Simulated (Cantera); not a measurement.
Charge: 1 mol SiH₄, 0.028 mol C₂H₂, a varied amount of H₂, equilibrated at 0.150 bar.

Equilibrium computed with Cantera from the NASA thermochemical tables; the gas is ideal and each condensed phase is pure. Candidate condensed phases: C, C₆H₆, C₇H₈, C₈H₁₈, Si, SiC; 87 gas species. Mutual solubility and eutectic melting of coexisting phases are not modelled. The numbers say what is thermodynamically allowed, not how fast it happens.

Q: What condenses at these points (T in K, n(H₂) in mol): (2173, 6.1); (2473, 13); (2623, 13); (2473, 6.1); (2323, 1.1); (1873, 11)?

A: 
```
T (K)  n(H₂) in mol  condensed phases  Si condensed (%)
-----  ------------  ----------------  ----------------
2173            6.1          Si + SiC              97.7
2473             13                Si              42.0
2623             13          gas only               0.0
2473            6.1          Si + SiC              67.1
2323            1.1          Si + SiC              96.5
1873             11          Si + SiC              99.8
```
